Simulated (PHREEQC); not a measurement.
Part of a PHREEQC output (ion-association model, phreeqc.dat) (species under 1e-09 mol/kgw left out):

```
Initial solution 1.

-----------------------------Solution composition------------------------------

	Elements           Molality       Moles

	Al                1.200e-01   1.200e-01
	Br                2.000e-01   2.000e-01
	Cl                3.664e-01   3.664e-01
	Cu(2)             3.200e-03   3.200e-03

----------------------------Description of solution----------------------------

                                       pH  =   0.827      Charge balance
                                       pe  =   4.000
    Specific Conductance (µS/cm,  25°C)  = 78506
                        Density (g/cm³)  =   1.02231
                               Volume (L)  =   1.01008
                        Activity of water  =   0.985
                 Ionic strength (mol/kgw)  =   9.284e-01
                       Mass of water (kg)  =   1.000e+00
                 Total alkalinity (eq/kg)  =  -2.000e-01
                       Temperature (°C)  =  25.00
                  Electrical balance (eq)  =   1.933e-13
 Percent error, 100*(Cat-|An|)/(Cat+|An|)  =   0.00
                               Iterations  =  14
                                  Total H  = 1.112124e+02
                                  Total O  = 5.550622e+01

----------------------------Distribution of species----------------------------

                                               Log       Log       Log    mole V
   Species          Molality    Activity  Molality  Activity     Gamma  cm³/mol

   H+              2.000e-01   1.491e-01    -0.699    -0.827    -0.128      0.00
   H2O             5.551e+01   9.849e-01     1.744    -0.007     0.000     18.07
Al            1.200e-01
   Al+3            1.200e-01   8.511e-03    -0.921    -2.070    -1.149    -40.05
   AlOH+2          2.969e-06   5.586e-07    -5.527    -6.253    -0.726    -26.53
Br            2.000e-01
   Br-             2.000e-01   1.119e-01    -0.699    -0.951    -0.252     25.34
Cl            3.664e-01
   Cl-             3.658e-01   2.240e-01    -0.437    -0.650    -0.213     18.91
   CuCl+           5.466e-04   3.317e-04    -3.262    -3.479    -0.217      2.27
   CuCl2           3.223e-05   3.991e-05    -4.492    -4.399     0.093     31.02
   CuCl3-          5.228e-08   3.173e-08    -7.282    -7.499    -0.217     (0)
Cu(2)         3.200e-03
   Cu+2            2.621e-03   5.501e-04    -2.582    -3.260    -0.678    -25.15
   CuCl+           5.466e-04   3.317e-04    -3.262    -3.479    -0.217      2.27
   CuCl2           3.223e-05   3.991e-05    -4.492    -4.399     0.093     31.02
   CuCl3-          5.228e-08   3.173e-08    -7.282    -7.499    -0.217     (0)

------------------------------Saturation indices-------------------------------

  Phase               SI** log IAP   log K(298 K,   1 atm)

  Al(OH)3(a)      -10.41      0.39   10.80  Al(OH)3
  Gibbsite         -7.72      0.39    8.11  Al(OH)3
  H2(g)            -9.70    -12.80   -3.10  H2
  H2O(g)           -1.51     -0.01    1.50  H2O
  O2(g)           -63.89    -66.79   -2.89  O2

**For a gas, SI = log10(fugacity). Fugacity = pressure * phi / 1 atm.
  For ideal gases, phi = 1.
```

Question: What share of the Cu does its main species hold, and what mean charge does dissolved Cu carry?

Answer: Cu+2 holds 82 % of the Cu; over all its species the charge per Cu is 1.81.

No solid was allowed to form. The ionic strength is past about 0.7 mol/kgw, beyond the range of this activity model, so the values are rough. Rows of some solids may be left out of the saturation table. The pe isn't typed and stays at its default of 4, so the indices of metals, sulfur and redox gases mean little.
